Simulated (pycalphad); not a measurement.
# Phase fractions of Si-69.7Zr (at.%)

Source of the numbers: pycalphad with the COST 507 light-alloy database (1999); pressure 1 atm. These are 1990s assessments: newer ones move some temperatures and phases. Phase fractions are per mole of atoms. Kinetics are ignored, which matters at the lower temperatures.

| T (°C) | liquid | SI3ZR5 | SIZR2 | SIZR3 |
|---|---|---|---|---|
| 2167 | 1.000 | - | - | - |
| 2087 | 0.608 | 0.392 | - | - |
| 2007 | 0.474 | 0.526 | - | - |
| 1927 | 0.222 | - | 0.778 | - |
| 1847 | ? | - | ? | - |
| 1767 | 0.159 | - | 0.841 | - |
| 1687 | 0.143 | - | 0.857 | - |
| 1607 | - | - | 0.636 | 0.364 |
| 1527 | - | - | 0.636 | 0.364 |
| 1447 | - | - | 0.636 | 0.364 |
| 1367 | - | - | 0.636 | 0.364 |
| 1287 | - | - | 0.636 | 0.364 |
| 1207 | - | - | 0.636 | 0.364 |
| 1127 | - | - | 0.636 | 0.364 |
| 1047 | - | - | 0.636 | 0.364 |
| 967 | - | - | 0.636 | 0.364 |
| 887 | - | - | 0.636 | 0.364 |
| 807 | - | - | 0.636 | 0.364 |
| 727 | - | - | 0.636 | 0.364 |
| 647 | - | - | 0.636 | 0.364 |
| 567 | - | - | 0.636 | 0.364 |
| 487 | - | - | 0.636 | 0.364 |
| 407 | - | - | 0.636 | 0.364 |
| 327 | - | - | 0.636 | 0.364 |
| 247 | - | - | 0.636 | 0.364 |

Q: Some entries are withheld; supply them.

A: 
- 1847, liquid: 0.182
- 1847, SIZR2: 0.818

Database names, with the compositions (at.%) that they take in these runs: SI3ZR5: Zr 62 Si 38; SIZR2: Zr 67 Si 33; SIZR3: Zr 75 Si 25.
